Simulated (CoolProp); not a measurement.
The fluid at 412.74 K and 4.44 MPa (liquid) is heated at constant pressure to 473.4 K. The same conditions are run with several fluids, on thermodynamics alone (safety and materials aside).

Computed with CoolProp (reference Helmholtz-energy equation of state of each fluid (diethyl ether: Thol 2014; trans-2-butene: Lemmon 2005; decamethyltetrasiloxane (MD2M): Thol 2017; octamethylcyclotetrasiloxane (D4): Thol 2015; dodecamethylcyclohexasiloxane (D6): Colonna 2008)).

Q: Rank diethyl ether, trans-2-butene, decamethyltetrasiloxane (MD2M), octamethylcyclotetrasiloxane (D4), dodecamethylcyclohexasiloxane (D6) by heat (kJ/kg), highest first.

A: trans-2-butene (323), diethyl ether (205), decamethyltetrasiloxane (MD2M) (124), octamethylcyclotetrasiloxane (D4) (119), dodecamethylcyclohexasiloxane (D6) (112)

| fluid | final phase | final density (kg/m³) |
|---|---|---|
| diethyl ether | supercritical | 367 |
| trans-2-butene | supercritical | 95.5 |
| decamethyltetrasiloxane (MD2M) | liquid | 683 |
| octamethylcyclotetrasiloxane (D4) | liquid | 755 |
| dodecamethylcyclohexasiloxane (D6) | liquid | 794 |
